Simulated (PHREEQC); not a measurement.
0.21 mol of Pyrite (FeS2) reacts with 1 kg of water at 25 °C by the database's rate law, with log area -0.5 (m² per mol), exponents 0.67, 0.5 (O2) and -0.11 (H+). Oxygen is held at 0.21 atm. No CO2 enters from the air. The run lets Fe(OH)3(a) precipitate or redissolve, and no other solid.

Base run: PHREEQC, ion-association model, phreeqc.dat. Each further column changes one thing. The table gives pH.

| time (s) | base | surface area ten times larger |
|---|---|---|
| 300 | 6.91 | 6.39 |
| 475 | 6.86 | ___ |
| 1190 | 6.69 | 5.86 |
| 1890 | 6.55 | 5.68 |
| 3000 | 6.39 | 5.50 |
| 7540 | 6.04 | 5.14 |
| 11900 | 5.86 | ___ |
| 30000 | 5.50 | 4.61 |
| 47500 | 5.32 | 4.43 |
| 75400 | 5.14 | 4.26 |
| 189000 | 4.78 | ___ |
| 300000 | 4.61 | 3.77 |

Q: Complete the blanks.

A: 
- 475, surface area ten times larger: 6.22
- 11900, surface area ten times larger: 4.96
- 189000, surface area ten times larger: 3.93
